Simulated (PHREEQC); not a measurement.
Part of a PHREEQC output (ion-association model, wateq4f.dat) (species under 1e-09 mol/kgw left out):

```
Initial solution 1.

-----------------------------Solution composition------------------------------

	Elements           Molality       Moles

	Cl                4.600e-03   4.600e-03
	Cu(2)             1.400e-01   1.400e-01
	Ni                2.300e-03   2.300e-03
	S(6)              3.200e-01   3.200e-01

----------------------------Description of solution----------------------------

                                       pH  =   0.936      Charge balance
                                       pe  =   4.000
                        Activity of water  =   0.990
                 Ionic strength (mol/kgw)  =   4.819e-01
                       Mass of water (kg)  =   1.000e+00
                 Total alkalinity (eq/kg)  =  -3.600e-01
                       Temperature (°C)  =  25.00
                  Electrical balance (eq)  =  -4.302e-16
 Percent error, 100*(Cat-|An|)/(Cat+|An|)  =  -0.00
                               Iterations  =  11
                                  Total H  = 1.113724e+02
                                  Total O  = 5.678622e+01

----------------------------Distribution of species----------------------------

                                               Log       Log       Log    mole V
   Species          Molality    Activity  Molality  Activity     Gamma  cm³/mol

   H+              1.512e-01   1.158e-01    -0.820    -0.936    -0.116      0.00
   H2O             5.551e+01   9.904e-01     1.744    -0.004     0.000     18.07
Cl            4.600e-03
   Cl-             4.336e-03   2.802e-03    -2.363    -2.553    -0.190     (0)
   CuCl+           2.591e-04   1.692e-04    -3.586    -3.772    -0.185     (0)
   NiCl+           3.909e-06   2.863e-06    -5.408    -5.543    -0.135     (0)
   CuCl2           2.278e-07   2.546e-07    -6.642    -6.594     0.048     (0)
   NiCl2           2.606e-08   2.912e-08    -7.584    -7.536     0.048     (0)
Cu(2)         1.400e-01
   Cu+2            8.890e-02   2.243e-02    -1.051    -1.649    -0.598     (0)
   CuSO4           5.084e-02   5.681e-02    -1.294    -1.246     0.048     (0)
   CuCl+           2.591e-04   1.692e-04    -3.586    -3.772    -0.185     (0)
   CuCl2           2.278e-07   2.546e-07    -6.642    -6.594     0.048     (0)
   CuOH+           2.939e-09   1.919e-09    -8.532    -8.717    -0.185     (0)
Ni            2.300e-03
   Ni+2            1.413e-03   4.067e-04    -2.850    -3.391    -0.541     (0)
   NiSO4           8.803e-04   9.836e-04    -3.055    -3.007     0.048     (0)
   NiCl+           3.909e-06   2.863e-06    -5.408    -5.543    -0.135     (0)
   Ni(SO4)2-2      2.277e-06   6.552e-07    -5.643    -6.184    -0.541     (0)
   NiCl2           2.606e-08   2.912e-08    -7.584    -7.536     0.048     (0)
S(6)          3.200e-01
   HSO4-           2.088e-01   1.396e-01    -0.680    -0.855    -0.175     (0)
   SO4-2           5.950e-02   1.240e-02    -1.225    -1.906    -0.681     (0)
   CuSO4           5.084e-02   5.681e-02    -1.294    -1.246     0.048     (0)
   NiSO4           8.803e-04   9.836e-04    -3.055    -3.007     0.048     (0)
   Ni(SO4)2-2      2.277e-06   6.552e-07    -5.643    -6.184    -0.541     (0)

------------------------------Saturation indices-------------------------------

  Phase               SI** log IAP   log K(298 K,   1 atm)

  Antlerite       -11.42     -3.13    8.29  Cu3(OH)4SO4
  Atacamite       -10.39     -3.05    7.34  Cu2(OH)3Cl
  Brochantite     -18.25     -2.91   15.34  Cu4(OH)6SO4
  Bunsenite       -13.97     -1.52   12.45  NiO
  Chalcanthite     -0.94     -3.58   -2.64  CuSO4:5H2O
  Cu(OH)2          -8.42      0.22    8.64  Cu(OH)2
  CuOCuSO4        -14.87     -3.34   11.53  CuO:CuSO4
  CuSO4            -6.57     -3.56    3.01  CuSO4
  H2(g)            -9.87    -13.02   -3.15  H2
  H2O(g)           -1.51     -0.00    1.51  H2O
  Langite         -19.70     -2.91   16.79  Cu4(OH)6SO4:H2O
  Melanothallite  -10.48     -6.75    3.73  CuCl2
  Morenosite       -2.97     -5.33   -2.36  NiSO4:7H2O
  Ni(OH)2         -12.33     -1.53   10.80  Ni(OH)2
  Ni4(OH)6SO4     -41.88     -9.88   32.00  Ni4(OH)6SO4
  O2(g)           -63.45    -66.34   -2.89  O2
  Retgersite       -3.28     -5.32   -2.04  NiSO4:6H2O
  Tenorite         -7.40      0.22    7.62  CuO

**For a gas, SI = log10(fugacity). Fugacity = pressure * phi / 1 atm.
  For ideal gases, phi = 1.
```

### Question
What share of the S does its main species hold, and what mean charge does dissolved S carry?

### Answer
HSO4- holds 65 % of the S; over all its species the charge per S is -1.02.

No solid was allowed to form. Rows of some solids may be left out of the saturation table. The pe isn't typed and stays at its default of 4, so the indices of metals, sulfur and redox gases mean little.
